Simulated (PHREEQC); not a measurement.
0.037 mol of Quartz (SiO2) reacts with 1 kg of water at 25 °C by the database's rate law, with 57 m² per mol, salt factor 1. Oxygen alone is held at its pressure in air (log pO2 = -0.68). The system is closed to CO2. No other solid was allowed to form.

Base run: PHREEQC, ion-association model, phreeqc.dat. Each further column changes one thing. The table gives dissolved Si (mol/kgw).

| time (s) | base | surface area ten times larger | temperature from 25 to 40 °C |
|---|---|---|---|
| 200000 | 8.57e-9 | [?] | 4.88e-8 |
| 502000 | 2.15e-8 | [?] | 1.22e-7 |
| 796000 | 3.41e-8 | 3.40e-7 | 1.94e-7 |
| 1260000 | 5.40e-8 | 5.38e-7 | 3.07e-7 |
| 3170000 | 1.36e-7 | 1.35e-6 | 7.71e-7 |
| 7960000 | 3.40e-7 | 3.35e-6 | [?] |
| 1.26e7 | 5.38e-7 | 5.26e-6 | 3.04e-6 |
| 2.00e7 | 8.53e-7 | 8.22e-6 | 4.81e-6 |
| 5.02e7 | 2.13e-6 | 1.94e-5 | 1.18e-5 |
| 1.26e8 | 5.26e-6 | 4.22e-5 | 2.81e-5 |
| 2.00e8 | 8.22e-6 | [?] | [?] |

What belongs in the gaps?


- 200000, surface area ten times larger: 8.56e-8
- 502000, surface area ten times larger: 2.15e-7
- 7960000, temperature from 25 to 40 °C: 1.93e-6
- 2.00e8, surface area ten times larger: 5.85e-5
- 2.00e8, temperature from 25 to 40 °C: 4.24e-5

 Away from 25 °C the constants follow the database's enthalpies or fits; those with neither stay at their 25 °C values.
